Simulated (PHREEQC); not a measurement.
A solution holds 0.017 mol/kgw H3AsO4, 0.00022 mol/kgw NaHCO3 and 0.29 mol/kgw CuSO4, at 20 °C. Closed to the air; pH follows from the charge balance.

Model: ion-association model, wateq4f.dat, run in PHREEQC.

Each row changes one thing in this solution. This is a speciation only: nothing precipitates in the calculation.

```csv
case,pH,ionic strength (mol/kgw),CuSO4 (mol/kgw),Cu+2 (mol/kgw),SO4-2 (mol/kgw),H2AsO4- (mol/kgw),SI of Chalcanthite (CuSO4:5H2O)
as made,2.57,0.546,0.152,0.138,0.129,0.0128,-0.42
H3AsO4 from 0.017 to 0.034 mol/kgw,2.33,0.554,0.149,0.141,0.125,0.0216,-0.42
temperature from 20 to 35 °C,2.66,0.537,0.154,0.136,0.126,0.0130,-0.51
diluted 100-fold with water,3.88,0.00968,0.000510,0.00239,0.00237,0.000166,-2.93
diluted 5-fold with water,2.93,0.131,0.0252,0.0328,0.0314,0.00292,-1.23
diluted 2-fold with water,2.72,0.293,0.0712,0.0738,0.0695,0.00679,-0.76
```

Complexes and solids missing from the database can't appear. The database has no arsenate complexes of Cu.
